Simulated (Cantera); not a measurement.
A perfectly stirred reactor is fed with 7.75 % C₂H₄, 17.9 % O₂, 67.3 % N₂, 7.05 % CO₂, equivalence ratio 1.3, at 593 Torr; it is adiabatic with a 450 K inlet, and is followed from long to short residence time, starting on the burning branch (τ in s: 0.24, 0.11, 0.052, 0.024, 0.011, 0.0053, 0.0025, 0.0011, 0.00053, 0.00025, 0.00012, 5.4e-05).

Detailed kinetics in Cantera: GRI-Mech 3.0 (53 species, 325 reactions). GRI-Mech 3.0 was tuned for natural gas; its chemistry of ethylene as a main component is partial and can be far from experiment.

x: mole fraction; the columns are a selection and need not sum to one.

| τ (s) | T (K) | x C₂H₄ | x O₂ | x CO₂ | x H₂O₂ | x CH₂O |
|---|---|---|---|---|---|---|
| 0.24 | 2231 | 1.07e-6 | 0.000459 | 0.127 | 1.19e-8 | [?] |
| 0.11 | 2222 | 1.93e-6 | 0.000697 | 0.127 | 1.63e-8 | [?] |
| 0.052 | 2209 | 3.33e-6 | 0.00108 | 0.126 | 2.25e-8 | [?] |
| 0.024 | 2189 | 5.74e-6 | 0.00170 | 0.125 | 3.13e-8 | [?] |
| 0.011 | 2162 | 9.98e-6 | 0.00261 | 0.123 | 4.30e-8 | [?] |
| 0.0053 | 2130 | 1.70e-5 | 0.00375 | 0.121 | 5.70e-8 | [?] |
| 0.0025 | 2092 | 3.03e-5 | 0.00518 | 0.119 | 7.48e-8 | [?] |
| 0.0011 | 2046 | 5.98e-5 | 0.00698 | 0.116 | 9.81e-8 | [?] |
| 0.00053 | 2006 | 0.000116 | 0.00886 | 0.114 | 1.21e-7 | [?] |
| 0.00025 | 1963 | 0.000245 | 0.0115 | 0.110 | 1.49e-7 | [?] |
| 0.00012 | 1910 | 0.000577 | 0.0162 | 0.105 | 1.87e-7 | [?] |
| 5.4e-5 | 1734 | 0.00300 | 0.0357 | 0.0901 | 4.07e-7 | [?] |

Task: Some entries are withheld; supply them.

Result: 
- 0.24, x CH₂O: 2.52e-7
- 0.11, x CH₂O: 4.19e-7
- 0.052, x CH₂O: 6.55e-7
- 0.024, x CH₂O: 1.01e-6
- 0.011, x CH₂O: 1.56e-6
- 0.0053, x CH₂O: 2.37e-6
- 0.0025, x CH₂O: 3.77e-6
- 0.0011, x CH₂O: 6.66e-6
- 0.00053, x CH₂O: 1.19e-5
- 0.00025, x CH₂O: 2.33e-5
- 0.00012, x CH₂O: 5.04e-5
- 5.4e-5, x CH₂O: 0.000202
